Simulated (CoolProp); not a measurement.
A single-stage vapour-compression cycle with the fluid: evaporating at 320.15 K (dew point), condensing at 386.15 K (bubble point), superheat 2 K, subcooling 2 K, compressor efficiency 0.7, no pressure losses. The same conditions are run with several fluids, on thermodynamics alone (safety and materials aside).

Computed with CoolProp (reference Helmholtz-energy equation of state of each fluid (cyclohexane: Zhou 2014; methanol: de Reuck 1993; ammonia: Gao 2020; the fluoroketone C6F12O (FK-5-1-12): McLinden 2015; cyclopentane: Gedanitz 2015; isopentane: Lemmon 2006)).

Q: Rank cyclohexane, methanol, ammonia, the fluoroketone C6F12O (FK-5-1-12), cyclopentane, isopentane by cooling COP, highest first.

A: methanol (2.87), cyclopentane (2.63), cyclohexane (2.61), ammonia (2.24), isopentane (2.15), the fluoroketone C6F12O (FK-5-1-12) (0.952)

| fluid | pressure ratio | discharge temperature (K) | refrigerating effect (kJ/kg) | volumetric capacity (kJ/m³) |
|---|---|---|---|---|
| cyclohexane | 7.52 | 387.1 | 246 | 254 |
| methanol | 10.7 | 514.3 | 950 | 574 |
| ammonia | 4.26 | 475.7 | 704 | 10100 |
| the fluoroketone C6F12O (FK-5-1-12) | 6.45 | 386.2 | 15.9 | 188 |
| cyclopentane | 5.96 | 396.3 | 259 | 659 |
| isopentane | 5.03 | 386.2 | 165 | 894 |

The compression ends wet for: the fluoroketone C6F12O (FK-5-1-12); isopentane.
